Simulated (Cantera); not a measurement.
Reactions in the system H-N-O-Ti

Source: NASA polynomial tables (part measured, part estimated), evaluated in Cantera. Values are per mole of reaction as written; species without (g) are pure solids or liquids, kept so even where they would boil at 1 bar. TiN: taken at fixed stoichiometry.

Ti2O3 + 3 O(g) + 2 NH3(g) → 2 TiN + 6 OH(g)

```json
[
 {"T (K)": "300", "ΔH° (kJ)": "426.0", "ΔS° (J/K)": "216.8", "ΔG° (kJ)": "361.0", "log10 K": "-62.85", "condensed phases": "Ti2O3(s), TiN(s)"},
 {"T (K)": "2650", "ΔH° (kJ)": "258.2", "ΔS° (J/K)": "121.9", "ΔG° (kJ)": "-64.9", "log10 K": "1.28", "condensed phases": "Ti2O3(l), TiN(s)"},
 {"T (K)": "2675", "ΔH° (kJ)": "257.7", "ΔS° (J/K)": "121.7", "ΔG° (kJ)": "-67.9", "log10 K": "1.33", "condensed phases": "Ti2O3(l), TiN(s)"},
 {"T (K)": "2700", "ΔH° (kJ)": "257.1", "ΔS° (J/K)": "121.5", "ΔG° (kJ)": "-70.9", "log10 K": "1.37", "condensed phases": "Ti2O3(l), TiN(s)"},
 {"T (K)": "2725", "ΔH° (kJ)": "256.6", "ΔS° (J/K)": "121.3", "ΔG° (kJ)": "-74.0", "log10 K": "1.42", "condensed phases": "Ti2O3(l), TiN(s)"},
 {"T (K)": "2750", "ΔH° (kJ)": "256.1", "ΔS° (J/K)": "121.1", "ΔG° (kJ)": "-77.0", "log10 K": "1.46", "condensed phases": "Ti2O3(l), TiN(s)"}
]
```

4 TiO2 + N2(g) → 2 Ti2O3 + 2 NO(g)

```tsv
T (K)	ΔH° (kJ)	ΔS° (J/K)	ΔG° (kJ)	log10 K	condensed phases
300	919.9	183.8	864.8	-150.57	TiO2(rutile), Ti2O3(s)
2650	886.8	198.4	361.0	-7.12	TiO2(l), Ti2O3(l)
2675	885.6	198.0	356.0	-6.95	TiO2(l), Ti2O3(l)
2700	884.3	197.5	351.1	-6.79	TiO2(l), Ti2O3(l)
2725	883.1	197.0	346.2	-6.64	TiO2(l), Ti2O3(l)
2750	881.8	196.6	341.2	-6.48	TiO2(l), Ti2O3(l)
```
